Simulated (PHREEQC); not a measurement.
# Acid mine or pickling water: speciation

Model water analysis in mg/kgw, 25 °C, pH 2.35, pe 12:

```json
[
 {"constituent": "Na", "mg/kgw": "1720"},
 {"constituent": "K", "mg/kgw": "107"},
 {"constituent": "Ca", "mg/kgw": "131"},
 {"constituent": "Mg", "mg/kgw": "16.8"},
 {"constituent": "Cl", "mg/kgw": "195"},
 {"constituent": "S(6) as SO4", "mg/kgw": "2080"},
 {"constituent": "Fe(3)", "mg/kgw": "4.69"}
]
```

Cl is adjusted to close the charge balance.
Valence states are taken as typed.

Equilibrium calculation in PHREEQC: ion-association model, phreeqc.dat.

Question: Give the saturation index SI = log(IAP/K) of Hematite (Fe2O3), Jarosite-K (KFe3(SO4)2(OH)6), Halite (NaCl), Fe(OH)3(a) (Fe(OH)3), before anything precipitates. Which could form?

Answer: Hematite +5.93; Jarosite-K -2.17; Halite -4.22; Fe(OH)3(a) -3.93. Supersaturated: Hematite. (pH 2.35.)

A positive SI says that a solid can form, not how fast.
